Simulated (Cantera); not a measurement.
An isothermal, constant-pressure homogeneous reactor starts with C2H4 : O2 : N2 = 0.011 : 0.022 : 1 (molar parts), at 1275 K and 2.47 atm. Integrator tolerance rtol = 1e-08.

Cantera simulation using GRI-Mech 3.0 (53 species, 325 reactions); the numbers are that mechanism's predictions, not measurements. GRI-Mech 3.0 was tuned for natural gas; its chemistry of ethylene as a main component is partial and can be far from experiment. The temperature is held fixed by assumption; the heat of reaction is taken as removed at once.

**Question.** What does this change do: C2H4 0.011 to 0.026 parts?

**Answer.** 
```
quantity                                              before                                      after
-----------------  -----------------------------------------  -----------------------------------------
x(C2H4) at 3.00 s     1.97e-6 (gas-phase equilibrium <1e-12)    0.00132 (gas-phase equilibrium 4.39e-5)
x(O2) at 3.00 s       1.81e-6 (gas-phase equilibrium <1e-12)     2.41e-9 (gas-phase equilibrium <1e-12)
x(HCO) at 3.00 s   9.57e-12 (gas-phase equilibrium 6.16e-12)  2.70e-11 (gas-phase equilibrium 4.32e-11)
x(C2H6) at 3.00 s     9.97e-9 (gas-phase equilibrium <1e-12)    3.10e-6 (gas-phase equilibrium 2.81e-7)
x(CO2) at 3.00 s     0.00621 (gas-phase equilibrium 0.00920)    0.00167 (gas-phase equilibrium 3.26e-7)
```
